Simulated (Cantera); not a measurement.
A closed system holds: 1 mol Cu, 2.1 mol NH3, 0.4 mol CO, at 1448.15 K and 21.0 Torr.

Cantera equilibrium calculation (NASA polynomials, part measured and part estimated; ideal gas, pure solids and liquids). Candidate condensed phases: C, C6H6, C7H8, C8H18, Cu, CuO, Cu(OH)2, Cu2O, H2O; 139 gas species. The numbers say what is thermodynamically allowed, not how fast it happens.

Base state: H2 0.685, N2 0.228, CO 0.0869, Cu 0.000119, H 4.57e-5, H2O 3.66e-5, HCN 3.30e-5 (mole fractions); condensed: Cu(l).

**Question.** What changes in the equilibrium state with this change: temperature from 1448.15 K to 950 K?

**Answer.** 
| species | before | after |
|---|---|---|
| H2 | 0.685 | 0.682 |
| N2 | 0.228 | 0.229 |
| CO | 0.0869 | 0.0849 |
| CH4 | 5.04e-6 | 0.00201 |
| Cu | 0.000119 | <1e-9 |
| H | 4.57e-5 | 2.75e-9 |
| CO2 | 1.96e-6 | 0.000367 |
| H2O | 3.66e-5 | 0.00164 |
| Cu(l), mol | 0.999 | 0 |
| Cu(s), mol | 0 | 1.00 |

**Question.** What changes in the equilibrium state with this change: temperature from 1448.15 K to 948.15 K?

**Answer.** 
```
species       before     after
----------  --------  --------
H2             0.685     0.682
N2             0.228     0.229
CO            0.0869    0.0849
CH4          5.04e-6   0.00207
Cu          0.000119     <1e-9
H            4.57e-5   2.60e-9
CO2          1.96e-6  0.000380
H2O          3.66e-5   0.00169
HCN          3.30e-5   7.92e-7
Cu(l), mol     0.999         0
Cu(s), mol         0      1.00
```
